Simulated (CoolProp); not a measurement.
CHF3 (R23) at 387.81 K and 19.1 MPa flows at 4.1 m/s in a round tube of 25 mm bore and 15 µm roughness, fully developed (64/Re and Nu = 3.66 if laminar; Colebrook and Gnielinski if turbulent). Each further row changes one setting.

Computed with CoolProp (reference Helmholtz-energy equation of state, Penoncello 2003).

```tsv
case	Reynolds number	Darcy friction factor	pressure drop (Pa/m)	heat-transfer coefficient (W/(m² K))	mass flow (kg/h)
as stated	1420000	0.0177	3730	7950	4530
velocity 8.2 m/s	2850000	0.0176	14800	15800	9060
diameter 50 mm	2850000	0.0152	1600	6880	18100
```

Viscosity comes from a separate model (Shan 2000). Thermal conductivity comes from a separate model (Shan 2000).
